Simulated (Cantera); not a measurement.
A freely propagating, adiabatic, planar premixed flame of 5.19 % C2H6, 19.0 % O2, 75.8 % N2, equivalence ratio 0.96, unburnt at 348 K and 3.10 bar; mixture-averaged transport, grid criteria slope 0.08 and curve 0.16, no radiation.

Model: GRI-Mech 3.0 (53 species, 325 reactions), integrated in Cantera. Burning velocities carry a grid error of a few per cent, more on coarse grids.

Problem. Predict: laminar burning velocity; thermal thickness; peak x(O); peak x(HO2); peak x(C2H2); peak x(C2H).

Solution. 
- laminar burning velocity = 34.2 cm/s
- thermal thickness = 0.166 mm
- peak x(O) = 0.00230
- peak x(HO2) = 0.000457
- peak x(C2H2) = 0.000673
- peak x(C2H) = 8.33e-7
